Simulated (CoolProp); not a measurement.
A single-stage vapour-compression cycle with R1234yf: evaporating at 222.15 K (dew point), condensing at 276.15 K (bubble point), superheat 0 K, subcooling 2 K, compressor efficiency 0.75, no pressure losses. Each further row changes one setting.

Values from CoolProp's reference Helmholtz-energy equation of state, Lemmon 2022.

```tsv
case	cooling COP	pressure ratio	discharge temperature (K)	refrigerating effect (kJ/kg)	volumetric capacity (kJ/m³)
as stated	?	9.91	293.5	128	284
evaporating temperature 227.15 K	2.80	7.59	?	131	374
condensing temperature 271.15 K	2.76	8.37	288.0	134	299
subcooling 7 K	2.54	9.91	293.5	134	299
superheat 10 K	2.45	9.91	304.2	135	?
compressor efficiency 0.65	2.10	9.91	302.1	128	284
```

**Question.** Fill in the missing entries.

**Answer.** 
- as stated, cooling COP: 2.42
- evaporating temperature 227.15 K, discharge temperature (K): 290.9
- superheat 10 K, volumetric capacity (kJ/m³): 287
